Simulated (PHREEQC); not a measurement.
PHREEQC input (ion-association model, phreeqc.dat):

```
SOLUTION 1
  temp 50
  units mol/kgw
  pH 7 charge
  K 0.03464
  Si 0.00082
  P 0.01
END
```

Output (species under 1e-12 mol/kgw left out):

```
Initial solution 1.

-----------------------------Solution composition------------------------------

	Elements           Molality       Moles

	K                 3.464e-02   3.464e-02
	P                 1.000e-02   1.000e-02
	Si                8.200e-04   8.200e-04

----------------------------Description of solution----------------------------

                                       pH  =  11.217      Charge balance
                                       pe  =   4.000
    Specific Conductance (µS/cm,  50°C)  = 8173
                        Density (g/cm³)  =   0.99027
                               Volume (L)  =   1.01243
                        Activity of water  =   0.999
                 Ionic strength (mol/kgw)  =   4.940e-02
                       Mass of water (kg)  =   1.000e+00
                 Total alkalinity (eq/kg)  =   2.464e-02
                       Temperature (°C)  =  50.00
                  Electrical balance (eq)  =  -7.160e-12
 Percent error, 100*(Cat-|An|)/(Cat+|An|)  =  -0.00
                               Iterations  =  10
                                  Total H  = 1.110335e+02
                                  Total O  = 5.556071e+01

----------------------------Distribution of species----------------------------

                                               Log       Log       Log    mole V
   Species          Molality    Activity  Molality  Activity     Gamma  cm³/mol

   OH-             1.121e-02   9.020e-03    -1.950    -2.045    -0.094     -3.52
   H+              7.145e-12   6.062e-12   -11.146   -11.217    -0.071      0.00
   H2O             5.551e+01   9.990e-01     1.744    -0.000     0.000     18.23
K             3.464e-02
   K+              3.443e-02   2.775e-02    -1.463    -1.557    -0.094      9.77
   KHPO4-          2.138e-04   1.758e-04    -3.670    -3.755    -0.085     36.96
P             1.000e-02
   HPO4-2          7.224e-03   3.249e-03    -2.141    -2.488    -0.347      6.34
   PO4-3           2.562e-03   3.831e-04    -2.591    -3.417    -0.825    -24.04
   KHPO4-          2.138e-04   1.758e-04    -3.670    -3.755    -0.085     36.96
   H2PO4-          3.390e-07   2.788e-07    -6.470    -6.555    -0.085     32.82
Si            8.200e-04
   H3SiO4-         7.478e-04   6.055e-04    -3.126    -3.218    -0.092     28.33
   H2SiO4-2        6.048e-05   2.767e-05    -4.218    -4.558    -0.340     (0)
   H4SiO4          1.169e-05   1.183e-05    -4.932    -4.927     0.005     50.51

------------------------------Saturation indices-------------------------------

  Phase               SI** log IAP   log K(323 K,   1 atm)

  Chalcedony       -1.64     -4.93   -3.28  SiO2
  H2(g)           -30.55    -33.68   -3.14  H2
  H2O(g)           -0.92     -0.00    0.92  H2O
  O2(g)           -14.54    -17.57   -3.03  O2
  Quartz           -1.29     -4.93   -3.64  SiO2
  SiO2(a)          -2.40     -4.93   -2.52  SiO2

**For a gas, SI = log10(fugacity). Fugacity = pressure * phi / 1 atm.
  For ideal gases, phi = 1.
```

This is a speciation only: nothing precipitates in the calculation. Complexes and solids missing from the database can't appear. At this temperature some constants are extrapolated from 25 °C, and those without enthalpy data are left unchanged. Rows of some solids may be left out of the saturation table. The pe isn't typed and stays at its default of 4, so the indices of metals, sulfur and redox gases mean little. Solids whose constants lack an enthalpy keep their 25 °C log K in the table.
